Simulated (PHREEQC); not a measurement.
Part of a PHREEQC output (Pitzer model, pitzer.dat) (species under 1e-09 mol/kgw left out):

```
Initial solution 1.

-----------------------------Solution composition------------------------------

	Elements           Molality       Moles

	B                 5.500e-01   5.500e-01
	C(4)              1.800e+00   1.800e+00
	Na                3.600e+00   3.600e+00

----------------------------Description of solution----------------------------

                                       pH  =  10.005      Charge balance
                                       pe  =   4.000
    Specific Conductance (µS/cm,  25°C)  = 97168
                        Density (g/cm³)  =   1.18790
                               Volume (L)  =   1.03192
                        Activity of water  =   0.934
                 Ionic strength (mol/kgw)  =   5.074e+00
                       Mass of water (kg)  =   1.000e+00
                 Total alkalinity (eq/kg)  =   3.600e+00
                       Total CO2 (mol/kg)  =   1.800e+00
                       Temperature (°C)  =  25.00
                  Electrical balance (eq)  =  -6.353e-12
 Percent error, 100*(Cat-|An|)/(Cat+|An|)  =  -0.00
                               Iterations  =  24
                         Gamma iterations  =   5
                      Osmotic coefficient  =   0.65774
                         Density of water  =   0.99704
                                  Total H  = 1.127755e+02
                                  Total O  = 6.261277e+01

----------------------------Distribution of species----------------------------

                                                    MacInnes  MacInnes
                                MacInnes       Log       Log       Log    mole V
   Species          Molality    Activity  Molality  Activity     Gamma  cm³/mol

   OH-             1.185e-04   9.566e-05    -3.926    -4.019    -0.093      3.52
   H2O             5.551e+01   9.341e-01     1.744    -0.030     0.000     18.07
B             5.500e-01
   B(OH)4-         2.566e-01   6.601e-02    -0.591    -1.180    -0.590     (0)
   B4O5(OH)4-2     6.243e-02   1.983e-04    -1.205    -3.703    -2.498     (0)
   B(OH)3          2.441e-02   1.211e-02    -1.612    -1.917    -0.304     39.23
   B3O3(OH)4-      6.426e-03   6.103e-04    -2.192    -3.214    -1.022     (0)
C(4)          1.800e+00
   CO3-2           1.412e+00   4.707e-02     0.150    -1.327    -1.477      7.49
   HCO3-           3.880e-01   1.016e-01    -0.411    -0.993    -0.582     35.24
   CO2             1.280e-05   2.360e-05    -4.893    -4.627     0.266     34.43
Na            3.600e+00
   Na+             3.600e+00   1.531e+00     0.556     0.185    -0.371      1.04

------------------------------Saturation indices-------------------------------

  Phase               SI** log IAP   log K(298 K,   1 atm)

  Borax             0.10     12.56   12.46  Na2(B4O5(OH)4):8H2O
  Boric_acid,s     -1.89     -1.92   -0.03  B(OH)3
  CO2(g)           -3.16     -4.63   -1.47  CO2
  H2O(g)           -1.53     -0.03    1.50  H2O
  NaB5O8:5H2O      -5.23      0.66    5.89  NaB5O8:5H2O
  NaBO2:4H2O       -1.38      8.18    9.57  NaBO2:4H2O
  Nahcolite        -0.41    -11.15  -10.74  NaHCO3
  Natron           -0.43     -1.25   -0.82  Na2CO3:10H2O
  Trona            -0.78    -12.16  -11.38  Na3H(CO3)2:2H2O

**For a gas, SI = log10(fugacity). Fugacity = pressure * phi / 1 atm.
  For ideal gases, phi = 1.
```

Problem. What share of the C does its main species hold, and what mean charge does dissolved C carry?

Solution. CO3-2 holds 78 % of the C; over all its species the charge per C is -1.78.

No solid was allowed to form. Saturation is exceeded, for instance for Borax; the values hold only as long as no solid forms. In brines, pH and single-ion activities rest on the MacInnes convention. Rows of some solids may be left out of the saturation table. The pe isn't typed and stays at its default of 4, so the indices of metals, sulfur and redox gases mean little. The printed conductance leaves out ions that have no diffusion coefficient in the database.
